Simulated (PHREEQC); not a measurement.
Predominance of Ca at 10 °C: total Ca 4e-05 mol/kgw, S(6) 0.012, in an inert sodium salt; pH is set by adding NaOH or an inert acid, and the ionic strength runs from 0.14 to 0.64 mol/kgw over the map. No CO2 enters from the air. The second axis is log10 of total P in mol/kgw; Ca is present as Ca, under 0.21 atm of O2. Solids allowed: Gypsum, Portlandite, Hydroxyapatite. Others were left out.  Each point names the form that holds most of the Ca.

Equilibrium calculation in PHREEQC: ion-association model, wateq4f.dat.

```
log total P | pH from 4 to 13 in steps of 0.56
  -1.2 | AAAAAACBBBBBBBBBB
 -1.62 | AAAAAAABBBBBBBBBB
 -2.03 | AAAAAAAABBBBBBBBB
 -2.45 | AAAAAAAABBBBBBBBB
 -2.87 | AAAAAAAAABBBBBBBB
 -3.28 | AAAAAAAAABBBBBBBB
  -3.7 | AAAAAAAAAABBBBBBB
 -4.12 | AAAAAAAAAABBBBBBB
 -4.53 | AAAAAAAAAAABBBBBB
 -4.95 | AAAAAAAAAAAAABBBB
 -5.37 | AAAAAAAAAAAAAAAAA
 -5.78 | AAAAAAAAAAAAAAAAA
  -6.2 | AAAAAAAAAAAAAAAAA
```

Key: A = Ca+2, B = Hydroxyapatite (solid), C = CaHPO4 (aq).

Phases and species missing from the database can't appear, and slow reactions may keep a real system off this map. H3PO4, which wateq4f.dat lacks, is added to it with the constant of phreeqc.dat. Away from 25 °C the constants follow the database's enthalpies or fits; those with neither stay at their 25 °C values.
